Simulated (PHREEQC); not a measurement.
Part of a PHREEQC output (ion-association model, wateq4f.dat) (species under 1e-09 mol/kgw left out):

```
Initial solution 1.

-----------------------------Solution composition------------------------------

	Elements           Molality       Moles

	B                 2.290e-01   2.290e-01
	Cu(2)             1.500e-02   1.500e-02
	F                 8.400e-01   8.400e-01

----------------------------Description of solution----------------------------

                                       pH  =   0.848      Charge balance
                                       pe  =   4.000
                        Activity of water  =   0.993
                 Ionic strength (mol/kgw)  =   2.238e-01
                       Mass of water (kg)  =   1.000e+00
                 Total alkalinity (eq/kg)  =  -8.100e-01
                       Temperature (°C)  =  25.00
                  Electrical balance (eq)  =   2.195e-12
 Percent error, 100*(Cat-|An|)/(Cat+|An|)  =   0.00
                               Iterations  =  10
                                  Total H  = 1.112720e+02
                                  Total O  = 5.557448e+01

----------------------------Distribution of species----------------------------

                                               Log       Log       Log    mole V
   Species          Molality    Activity  Molality  Activity     Gamma  cm³/mol

   H+              1.788e-01   1.418e-01    -0.748    -0.848    -0.101      0.00
   H2O             5.551e+01   9.926e-01     1.744    -0.003     0.000     18.07
B             2.290e-01
   BF4-            2.020e-01   1.354e-01    -0.695    -0.868    -0.174     (0)
   H3BO3           2.032e-02   2.140e-02    -1.692    -1.670     0.022     (0)
   BF3OH-          5.976e-03   4.005e-03    -2.224    -2.397    -0.174     (0)
   BF2(OH)2-       6.566e-04   4.401e-04    -3.183    -3.356    -0.174     (0)
   BF(OH)3-        7.384e-07   4.949e-07    -6.132    -6.305    -0.174     (0)
Cu(2)         1.500e-02
   Cu+2            1.499e-02   4.748e-03    -1.824    -2.324    -0.499     (0)
   CuF+            6.763e-06   5.019e-06    -5.170    -5.299    -0.130     (0)
F             8.400e-01
   BF4-            2.020e-01   1.354e-01    -0.695    -0.868    -0.174     (0)
   HF              1.173e-02   1.236e-02    -1.931    -1.908     0.022     (0)
   BF3OH-          5.976e-03   4.005e-03    -2.224    -2.397    -0.174     (0)
   BF2(OH)2-       6.566e-04   4.401e-04    -3.183    -3.356    -0.174     (0)
   H2F2            3.778e-04   3.978e-04    -3.423    -3.400     0.022     (0)
   F-              8.325e-05   5.809e-05    -4.080    -4.236    -0.156     (0)
   CuF+            6.763e-06   5.019e-06    -5.170    -5.299    -0.130     (0)
   HF2-            3.947e-06   2.754e-06    -5.404    -5.560    -0.156     (0)
   BF(OH)3-        7.384e-07   4.949e-07    -6.132    -6.305    -0.174     (0)

------------------------------Saturation indices-------------------------------

  Phase               SI** log IAP   log K(298 K,   1 atm)

  Cu(OH)2          -9.27     -0.63    8.64  Cu(OH)2
  CuF2            -10.18    -10.80   -0.62  CuF2
  CuF2:2H2O        -6.25    -10.80   -4.55  CuF2:2H2O
  H2(g)            -9.70    -12.85   -3.15  H2
  H2O(g)           -1.51     -0.00    1.51  H2O
  O2(g)           -63.80    -66.69   -2.89  O2
  Tenorite         -8.25     -0.63    7.62  CuO

**For a gas, SI = log10(fugacity). Fugacity = pressure * phi / 1 atm.
  For ideal gases, phi = 1.
```

Q: What share of the F does its main species hold, and what mean charge does dissolved F carry?

A: BF4- holds 96 % of the F; over all its species the charge per F is -0.25.

Precipitation was switched off in this run. Real BF4- forms and hydrolyses slowly; the run takes it at equilibrium. Rows of some solids may be left out of the saturation table. The pe isn't typed and stays at its default of 4, so the indices of metals, sulfur and redox gases mean little.
